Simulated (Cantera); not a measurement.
## Si + Br2 + H2 (silicon etching in halogen gases)

Feed: 1 mol Si, 1.4 mol Br2, a varied amount of H2, at 1300 K and 0.220 bar.

Equilibrium computed with Cantera from the NASA thermochemical tables; the gas is ideal and each condensed phase is pure. Candidate condensed phases: Br2, Si; 19 gas species. The tables' values for SiBr3 are old estimates; treat these amounts as uncertain. Equilibrium is a limit: real reactors are often held back by kinetics, nucleation or transport.

From 3.4 mol H2 to 83 mol H2 the condensed part is Si(s). The main Si-bearing gas is SiBr4 at 3.4 mol H2 and SiBr2 at 83 mol H2. The share of Si in condensed phases is highest at 83 mol H2 (84.2 %) and lowest at 3.4 mol H2 (30.3 %).

| n(H2) (mol) | x H2 | x HBr | x SiBr4 | x SiBr2 | x SiBr3 | n Si(s) |
|---|---|---|---|---|---|---|
| 3.4 | 0.691 | 0.151 | 0.0740 | 0.0635 | 0.0106 | 0.303 |
| 5.4 | 0.762 | 0.136 | 0.0405 | 0.0470 | 0.00676 | 0.346 |
| 8.5 | 0.819 | 0.119 | 0.0202 | 0.0332 | 0.00401 | 0.406 |
| 13 | 0.863 | 0.101 | 0.00932 | 0.0225 | 0.00225 | 0.480 |
| 21 | 0.902 | 0.0792 | 0.00328 | 0.0134 | 0.00103 | 0.579 |
| 33 | 0.931 | 0.0599 | 0.00101 | 0.00741 | 0.000423 | 0.678 |
| 53 | 0.953 | 0.0423 | 0.000239 | 0.00361 | 0.000144 | 0.772 |
| 83 | 0.969 | 0.0292 | 5.27e-5 | 0.00170 | 4.64e-5 | 0.842 |
x: gas mole fraction; n: condensed amount in mol.
